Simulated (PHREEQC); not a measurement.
PHREEQC input (ion-association model, phreeqc.dat):

```
SOLUTION 1
  temp 25
  units mmol/kgw
  pH 7 charge
  N(5) 2.2
  Pb 1.1
END
```

Output (species under 1e-10 mol/kgw left out):

```
Initial solution 1.

-----------------------------Solution composition------------------------------

	Elements           Molality       Moles

	N(5)              2.200e-03   2.200e-03
	Pb                1.100e-03   1.100e-03

----------------------------Description of solution----------------------------

                                       pH  =   5.387      Charge balance
                                       pe  =   4.000
    Specific Conductance (µS/cm,  25°C)  = 289
                        Density (g/cm³)  =   0.99736
                               Volume (L)  =   1.00301
                        Activity of water  =   1.000
                 Ionic strength (mol/kgw)  =   3.242e-03
                       Mass of water (kg)  =   1.000e+00
                 Total alkalinity (eq/kg)  =   1.623e-18
                       Temperature (°C)  =  25.00
                  Electrical balance (eq)  =   6.532e-17
 Percent error, 100*(Cat-|An|)/(Cat+|An|)  =   0.00
                               Iterations  =   7
                                  Total H  = 1.110124e+02
                                  Total O  = 5.551282e+01

----------------------------Distribution of species----------------------------

                                               Log       Log       Log    mole V
   Species          Molality    Activity  Molality  Activity     Gamma  cm³/mol

   H+              4.346e-06   4.104e-06    -5.362    -5.387    -0.025      0.00
   OH-             2.626e-09   2.466e-09    -8.581    -8.608    -0.027     -4.08
   H2O             5.551e+01   9.999e-01     1.744    -0.000     0.000     18.07
N(5)          2.200e-03
   NO3-            2.173e-03   2.040e-03    -2.663    -2.690    -0.027     29.51
   PbNO3+          2.676e-05   2.515e-05    -4.572    -4.599    -0.027     (0)
Pb            1.100e-03
   Pb+2            1.069e-03   8.336e-04    -2.971    -3.079    -0.108    -15.46
   PbNO3+          2.676e-05   2.515e-05    -4.572    -4.599    -0.027     (0)
   PbOH+           4.214e-06   3.960e-06    -5.375    -5.402    -0.027     (0)
   Pb2OH+3         1.293e-07   7.390e-08    -6.889    -7.131    -0.243     (0)
   Pb(OH)2         3.750e-10   3.753e-10    -9.426    -9.426     0.000     (0)

------------------------------Saturation indices-------------------------------

  Phase               SI** log IAP   log K(298 K,   1 atm)

  H2(g)           -18.82    -21.92   -3.10  H2
  H2O(g)           -1.50     -0.00    1.50  H2O
  O2(g)           -45.64    -48.53   -2.89  O2
  Pb(OH)2          -0.46      7.69    8.15  Pb(OH)2

**For a gas, SI = log10(fugacity). Fugacity = pressure * phi / 1 atm.
  For ideal gases, phi = 1.
```

No solid was allowed to form. Rows of some solids may be left out of the saturation table. The pe isn't typed and stays at its default of 4, so the indices of metals, sulfur and redox gases mean little.
